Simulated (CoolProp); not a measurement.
The fluid at 298.15 K and 0.815 MPa is throttled through a valve to 0.407 MPa with no heat exchange. The same conditions are run with several fluids, on thermodynamics alone (safety and materials aside).

Model: reference Helmholtz-energy equation of state of each fluid (c-C4F8 (RC318): Platzer 1990; m-xylene: Zhou 2012; n-dodecane: Lemmon 2004; R114: Platzer 1990; isohexane: Lemmon 2006), in CoolProp. The equations of Platzer and Polt are older, rougher fits.

| fluid | temperature change (K) | final density (kg/m³) |
|---|---|---|
| c-C4F8 (RC318) | +0.0 | 1500 |
| m-xylene | +0.2 | 860 |
| n-dodecane | +0.2 | 746 |
| R114 | +0.1 | 1460 |
| isohexane | +0.2 | 649 |
